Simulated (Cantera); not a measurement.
An isothermal, constant-pressure homogeneous reactor starts with C2H4 : O2 : N2 = 0.0062 : 0.011 : 1 (molar parts), at 1150 K and 180000 Pa. Integrator tolerance rtol = 1e-08.

Detailed kinetics in Cantera: GRI-Mech 3.0 (53 species, 325 reactions). GRI-Mech 3.0 was tuned for natural gas; its chemistry of ethylene as a main component is partial and can be far from experiment.

Task: What does this change do: temperature 1150 to 1400 K?

Result: 
```tsv
quantity	before	after
x(C2H4) at 5.00 s	1.65e-5 (gas-phase equilibrium <1e-12)	9.79e-7 (gas-phase equilibrium <1e-12)
x(O2) at 5.00 s	2.04e-5 (gas-phase equilibrium <1e-12)	3.99e-10 (gas-phase equilibrium <1e-12)
x(NO) at 5.00 s	9.76e-10 (gas-phase equilibrium <1e-12)	3.37e-7 (gas-phase equilibrium 5.48e-10)
x(C2H2) at 5.00 s	5.91e-5 (gas-phase equilibrium <1e-12)	0.000124 (gas-phase equilibrium <1e-12)
x(CO) at 5.00 s	0.00957 (gas-phase equilibrium 0.00766)	0.00852 (gas-phase equilibrium 0.00851)
x(CH2) at 5.00 s	2.21e-12 (gas-phase equilibrium <1e-12)	8.65e-12 (gas-phase equilibrium <1e-12)
```

Task: What does this change do: temperature 1150 to 1575 K?

Result: 
```
quantity                                            before                                      after
-----------------  ---------------------------------------  -----------------------------------------
x(C2H4) at 5.00 s   1.65e-5 (gas-phase equilibrium <1e-12)      <1e-12 (gas-phase equilibrium <1e-12)
x(O2) at 5.00 s     2.04e-5 (gas-phase equilibrium <1e-12)  1.56e-11 (gas-phase equilibrium 1.48e-11)
x(NO) at 5.00 s    9.76e-10 (gas-phase equilibrium <1e-12)    2.54e-6 (gas-phase equilibrium 1.63e-8)
x(C2H2) at 5.00 s   5.91e-5 (gas-phase equilibrium <1e-12)    1.40e-11 (gas-phase equilibrium <1e-12)
x(CO) at 5.00 s    0.00957 (gas-phase equilibrium 0.00766)    0.00889 (gas-phase equilibrium 0.00890)
x(CH2) at 5.00 s   2.21e-12 (gas-phase equilibrium <1e-12)      <1e-12 (gas-phase equilibrium <1e-12)
```
